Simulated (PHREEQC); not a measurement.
0.93 g of hydrous ferric oxide (600 m²/g; 0.2 weak and 0.005 strong sites per Fe, Dzombak-Morel constants, diffuse double layer) in 1 kg of water with 0.005 mol/kgw of an inert sodium salt and 0.00011 mol/kgw ZnSO4, 0.00031 mol/kgw H3BO3 and 3.1e-06 mol/kgw NaAsO2, at 25 °C; the pH is set by adding NaOH or the inert anion's acid. No oxygen is let in. The system is closed to CO2. Precipitation was switched off in this run.

Base run: PHREEQC, ion-association model, wateq4f.dat. Each further column changes one thing. The table gives S sorbed (%).

```json
[
 {"pH": "4", "base": "100.0", "no electrostatic term (-no_edl)": "0.4", "background salt from 0.005 to 0.0005 mol/kgw": "100.0", "oxide from 0.93 to 4.7 g/kgw": "100.0", "0.0034 mol/kgw NiCl2 added": "100.0"},
 {"pH": "4.38", "base": "100.0", "no electrostatic term (-no_edl)": "0.4", "background salt from 0.005 to 0.0005 mol/kgw": "100.0", "oxide from 0.93 to 4.7 g/kgw": "100.0", "0.0034 mol/kgw NiCl2 added": "99.9"},
 {"pH": "5.12", "base": "99.8", "no electrostatic term (-no_edl)": "0.4", "background salt from 0.005 to 0.0005 mol/kgw": "99.9", "oxide from 0.93 to 4.7 g/kgw": "100.0", "0.0034 mol/kgw NiCl2 added": "99.5"},
 {"pH": "5.5", "base": "99.4", "no electrostatic term (-no_edl)": "0.5", "background salt from 0.005 to 0.0005 mol/kgw": "99.7", "oxide from 0.93 to 4.7 g/kgw": "99.9", "0.0034 mol/kgw NiCl2 added": "98.6"},
 {"pH": "5.88", "base": "97.8", "no electrostatic term (-no_edl)": "0.5", "background salt from 0.005 to 0.0005 mol/kgw": "98.9", "oxide from 0.93 to 4.7 g/kgw": "99.7", "0.0034 mol/kgw NiCl2 added": "96.0"},
 {"pH": "6.62", "base": "76.6", "no electrostatic term (-no_edl)": "0.5", "background salt from 0.005 to 0.0005 mol/kgw": "83.4", "oxide from 0.93 to 4.7 g/kgw": "95.6", "0.0034 mol/kgw NiCl2 added": "88.7"},
 {"pH": "7", "base": "47.5", "no electrostatic term (-no_edl)": "0.6", "background salt from 0.005 to 0.0005 mol/kgw": "55.6", "oxide from 0.93 to 4.7 g/kgw": "82.0", "0.0034 mol/kgw NiCl2 added": "85.0"},
 {"pH": "7.38", "base": "18.9", "no electrostatic term (-no_edl)": "0.7", "background salt from 0.005 to 0.0005 mol/kgw": "23.4", "oxide from 0.93 to 4.7 g/kgw": "48.7", "0.0034 mol/kgw NiCl2 added": "77.4"},
 {"pH": "8.12", "base": "1.1", "no electrostatic term (-no_edl)": "0.7", "background salt from 0.005 to 0.0005 mol/kgw": "1.3", "oxide from 0.93 to 4.7 g/kgw": "3.8", "0.0034 mol/kgw NiCl2 added": "46.7"},
 {"pH": "8.5", "base": "0.2", "no electrostatic term (-no_edl)": "0.6", "background salt from 0.005 to 0.0005 mol/kgw": "0.2", "oxide from 0.93 to 4.7 g/kgw": "0.8", "0.0034 mol/kgw NiCl2 added": "28.3"},
 {"pH": "8.88", "base": "0.0", "no electrostatic term (-no_edl)": "0.5", "background salt from 0.005 to 0.0005 mol/kgw": "0.0", "oxide from 0.93 to 4.7 g/kgw": "0.1", "0.0034 mol/kgw NiCl2 added": "14.4"},
 {"pH": "9.62", "base": "0.0", "no electrostatic term (-no_edl)": "0.2", "background salt from 0.005 to 0.0005 mol/kgw": "0.0", "oxide from 0.93 to 4.7 g/kgw": "0.0", "0.0034 mol/kgw NiCl2 added": "2.4"},
 {"pH": "10", "base": "0.0", "no electrostatic term (-no_edl)": "0.1", "background salt from 0.005 to 0.0005 mol/kgw": "0.0", "oxide from 0.93 to 4.7 g/kgw": "0.0", "0.0034 mol/kgw NiCl2 added": "0.6"}
]
```

 In at least one series the solution becomes supersaturated in solids that the run did not let form, among them Zn(OH)2-e, Zn4(OH)6SO4, Zn5(OH)8Cl2, Ni(OH)2, Ni4(OH)6SO4.
